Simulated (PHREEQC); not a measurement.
Part of a PHREEQC output (ion-association model, phreeqc.dat) (species under 1e-09 mol/kgw left out):

```
Initial solution 1.

-----------------------------Solution composition------------------------------

	Elements           Molality       Moles

	Cl                3.600e-04   3.600e-04
	Mg                1.800e-04   1.800e-04
	S(6)              1.610e-02   1.610e-02
	Zn                1.500e-02   1.500e-02

----------------------------Description of solution----------------------------

                                       pH  =   3.255      Charge balance
                                       pe  =   4.000
    Specific Conductance (µS/cm,  94°C)  = 6042
                        Density (g/cm³)  =   0.96501
                               Volume (L)  =   1.03890
                        Activity of water  =   1.000
                 Ionic strength (mol/kgw)  =   3.677e-02
                       Mass of water (kg)  =   1.000e+00
                 Total alkalinity (eq/kg)  =  -2.200e-03
                       Temperature (°C)  =  94.00
                  Electrical balance (eq)  =   5.399e-16
 Percent error, 100*(Cat-|An|)/(Cat+|An|)  =   0.00
                               Iterations  =   8
                                  Total H  = 1.110146e+02
                                  Total O  = 5.557062e+01

----------------------------Distribution of species----------------------------

                                               Log       Log       Log    mole V
   Species          Molality    Activity  Molality  Activity     Gamma  cm³/mol

   H+              6.558e-04   5.564e-04    -3.183    -3.255    -0.071      0.00
   OH-             1.024e-09   8.283e-10    -8.990    -9.082    -0.092     -5.13
   H2O             5.551e+01   9.996e-01     1.744    -0.000     0.000     18.72
Cl            3.600e-04
   Cl-             3.181e-04   2.580e-04    -3.497    -3.588    -0.091     16.87
   ZnCl+           4.187e-05   3.405e-05    -4.378    -4.468    -0.090     19.93
   ZnCl2           1.142e-08   1.152e-08    -7.942    -7.939     0.004     34.13
Mg            1.800e-04
   MgSO4           1.147e-04   1.157e-04    -3.941    -3.937     0.004      7.15
   Mg+2            6.532e-05   3.083e-05    -4.185    -4.511    -0.326    -24.10
S(6)          1.610e-02
   SO4-2           8.327e-03   3.779e-03    -2.079    -2.423    -0.343     14.74
   ZnSO4           5.603e-03   5.651e-03    -2.252    -2.248     0.004     16.15
   HSO4-           1.545e-03   1.260e-03    -2.811    -2.900    -0.089     41.23
   Zn(SO4)2-2      2.550e-04   1.128e-04    -3.594    -3.948    -0.354     17.05
   MgSO4           1.147e-04   1.157e-04    -3.941    -3.937     0.004      7.15
Zn            1.500e-02
   Zn+2            9.099e-03   4.144e-03    -2.041    -2.383    -0.342    -28.83
   ZnSO4           5.603e-03   5.651e-03    -2.252    -2.248     0.004     16.15
   Zn(SO4)2-2      2.550e-04   1.128e-04    -3.594    -3.948    -0.354     17.05
   ZnCl+           4.187e-05   3.405e-05    -4.378    -4.468    -0.090     19.93
   ZnOH+           7.018e-07   5.723e-07    -6.154    -6.242    -0.089     (0)
   ZnCl2           1.142e-08   1.152e-08    -7.942    -7.939     0.004     34.13

------------------------------Saturation indices-------------------------------

  Phase               SI** log IAP   log K(367 K,   1 atm)

  H2(g)           -14.79    -17.90   -3.11  H2
  H2O(g)           -0.10     -0.00    0.10  H2O
  O2(g)           -35.38    -38.49   -3.11  O2
  Zn(OH)2(e)       -7.37      4.13   11.50  Zn(OH)2

**For a gas, SI = log10(fugacity). Fugacity = pressure * phi / 1 atm.
  For ideal gases, phi = 1.
```

**Question.** What share of the Cl does its main species hold, and what mean charge does dissolved Cl carry?

**Answer.** Cl- holds 88 % of the Cl; over all its species the charge per Cl is -0.77.

This is a speciation only: nothing precipitates in the calculation. Away from 25 °C the constants follow the database's enthalpies or fits; those with neither stay at their 25 °C values. Rows of some solids may be left out of the saturation table. The pe isn't typed and stays at its default of 4, so the indices of metals, sulfur and redox gases mean little. Solids whose constants lack an enthalpy keep their 25 °C log K in the table.
